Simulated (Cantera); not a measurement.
Predominance diagram of Cu at 600 K against the partial pressures of O2 and H2O (log10, bar). Cantera with NASA thermochemical tables; ideal gases at 1 bar, condensed phases pure. Candidates: Cu(s), CuO(s), Cu(OH)2(s), Cu2O(s). Only these pure phases compete in this equilibrium. 

Which phase is stable at these pairs, and which metal-bearing vapour leads over it? (-7.8, -21.9); (-2, -25.7); (-2, -18.1); (-29.3, -33.4); (-3.9, -29.5); (-43, -10.5); (-21.5, -41)


```json
[
 {"log p(O2)": "-7.8", "log p(H2O)": "-21.9", "phase": "CuO(s)", "chief vapour": "Cu", "log p (bar)": "-27.4"},
 {"log p(O2)": "-2", "log p(H2O)": "-25.7", "phase": "CuO(s)", "chief vapour": "Cu", "log p (bar)": "-30.3"},
 {"log p(O2)": "-2", "log p(H2O)": "-18.1", "phase": "CuO(s)", "chief vapour": "Cu", "log p (bar)": "-30.3"},
 {"log p(O2)": "-29.3", "log p(H2O)": "-33.4", "phase": "Cu(s)", "chief vapour": "Cu", "log p (bar)": "-22.5"},
 {"log p(O2)": "-3.9", "log p(H2O)": "-29.5", "phase": "CuO(s)", "chief vapour": "Cu", "log p (bar)": "-29.3"},
 {"log p(O2)": "-43", "log p(H2O)": "-10.5", "phase": "Cu(s)", "chief vapour": "Cu", "log p (bar)": "-22.5"},
 {"log p(O2)": "-21.5", "log p(H2O)": "-41", "phase": "Cu2O(s)", "chief vapour": "Cu", "log p (bar)": "-22.5"}
]
```
